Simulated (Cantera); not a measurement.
What does this Cantera script print?

```python
import numpy as np
import cantera as ct

gas_names = """
    AL ALH ALO ALOH ALO2 ALO2H AL2 AL2O AL2O2 H HALO HO2 H2 H2O H2O2 Mg MgH MgO MgOH MgO2H2 Mg2 O OH O2
    O3
""".split()
cond_names = """
    AL(cr) AL(L) AL2O3(a) AL2O3(L) H2O(s) H2O(L) Mg(cr) Mg(L) MgAL2O4(s) MgAL2O4(L) MgO(s) MgO(L)
    MgO2H2(s)
""".split()


# ... load() reads the species with a 1 bar reference pressure and builds the phases ...
atoms = {
    'Al2O3': {'AL': 2, 'O': 3},
    'MgO': {'Mg': 1, 'O': 1},
    'H2O': {'H': 2, 'O': 1},
    'O2': {'O': 2},
}
top_T = {}  # K; cautious upper limits of use, not melting points


# ... equilibrate(T, P, feed) seeds the gas with the atoms and calls Mixture.equilibrate('TP', solver="vcs", rtol=1e-11, max_steps=5000) ...
results = []
feed = {'Al2O3': 1, 'MgO': 0.12, 'H2O': 0.27, 'O2': 0.00036}  # mol
P = 18  # Pa
for T in [1900, 1925, 1950, 1975, 2000, 2025, 2050, 2075]:
    mix = equilibrate(T, P, feed)
    results.append((T, P, feed, dict(zip(mix.species_names, mix.species_moles))))
    x = sorted(zip(gas.X, gas.species_names), reverse=True)
    print(f"T = {T:g} K  P = {P:g} Pa  gas = {mix.phase_moles(0):.4g} mol")
    print("   x: " + "  ".join(f"{s} {v:.3e}" for v, s in x if v > 1e-06))
    print("   condensed (mol): " + ("  ".join(f"{mix.phase(i).name} {mix.phase_moles(i):.4g}"
          for i in range(1, mix.n_phases) if mix.phase_moles(i) > 1e-12) or "none"))
```

Output:

```
T = 1900 K  P = 18 Pa  gas = 0.2827 mol
   x: H2O 8.848e-01  H2 5.397e-02  O2 2.533e-02  OH 1.851e-02  H 1.374e-02  O 3.539e-03  Mg 7.060e-05  ALO2H 4.404e-06  MgOH 2.805e-06
   condensed (mol): AL2O3(a) 0.88  MgAL2O4(s) 0.12
T = 1925 K  P = 18 Pa  gas = 0.2851 mol
   x: H2O 8.663e-01  H2 6.115e-02  O2 2.859e-02  OH 2.158e-02  H 1.762e-02  O 4.637e-03  Mg 1.221e-04  ALO2H 6.463e-06  MgOH 4.246e-06  MgO 1.547e-06  MgO2H2 1.138e-06
   condensed (mol): AL2O3(a) 0.88  MgAL2O4(s) 0.12
T = 1950 K  P = 18 Pa  gas = 0.2879 mol
   x: H2O 8.454e-01  H2 6.885e-02  O2 3.212e-02  OH 2.500e-02  H 2.242e-02  O 6.030e-03  Mg 2.082e-04  ALO2H 9.370e-06  MgOH 6.344e-06  MgO 2.637e-06  MgO2H2 1.388e-06
   condensed (mol): AL2O3(a) 0.8801  MgAL2O4(s) 0.1199
T = 1975 K  P = 18 Pa  gas = 0.2911 mol
   x: H2O 8.218e-01  H2 7.702e-02  O2 3.591e-02  OH 2.878e-02  H 2.830e-02  O 7.782e-03  Mg 3.503e-04  ALO2H 1.342e-05  MgOH 9.360e-06  MgO 4.431e-06  MgO2H2 1.675e-06
   condensed (mol): AL2O3(a) 0.8801  MgAL2O4(s) 0.1199
T = 2000 K  P = 18 Pa  gas = 0.295 mol
   x: H2O 7.955e-01  H2 8.558e-02  O2 3.996e-02  H 3.546e-02  OH 3.292e-02  O 9.969e-03  Mg 5.819e-04  ALO2H 1.901e-05  MgOH 1.364e-05  MgO 7.346e-06  MgO2H2 2.001e-06
   condensed (mol): AL2O3(a) 0.8802  MgAL2O4(s) 0.1198
T = 2025 K  P = 18 Pa  gas = 0.2995 mol
   x: H2O 7.662e-01  H2 9.442e-02  O2 4.423e-02  H 4.408e-02  OH 3.739e-02  O 1.268e-02  Mg 9.551e-04  ALO2H 2.660e-05  MgOH 1.963e-05  MgO 1.202e-05  MgO2H2 2.365e-06
   condensed (mol): AL2O3(a) 0.8803  MgAL2O4(s) 0.1197
T = 2050 K  P = 18 Pa  gas = 0.3049 mol
   x: H2O 7.337e-01  H2 1.034e-01  H 5.437e-02  O2 4.870e-02  OH 4.217e-02  O 1.601e-02  Mg 1.550e-03  ALO2H 3.678e-05  MgOH 2.792e-05  MgO 1.942e-05  MgO2H2 2.764e-06  ALO 1.120e-06  ALOH 1.105e-06
   condensed (mol): AL2O3(a) 0.8805  MgAL2O4(s) 0.1195
T = 2075 K  P = 18 Pa  gas = 0.3114 mol
   x: H2O 6.980e-01  H2 1.123e-01  H 6.652e-02  O2 5.333e-02  OH 4.721e-02  O 2.006e-02  Mg 2.488e-03  ALO2H 5.027e-05  MgOH 3.922e-05  MgO 3.100e-05  MgO2H2 3.191e-06  ALO 2.039e-06  ALOH 1.750e-06
   condensed (mol): AL2O3(a) 0.8808  MgAL2O4(s) 0.1192
```

These are equilibrium values from Cantera (NASA tables, ideal gas, pure condensed phases), not measurements of a reactor. Mutual solubility and eutectic melting of coexisting phases are not modelled. Condensed phases not in the tables: alloys, solid solutions and most ternary compounds.
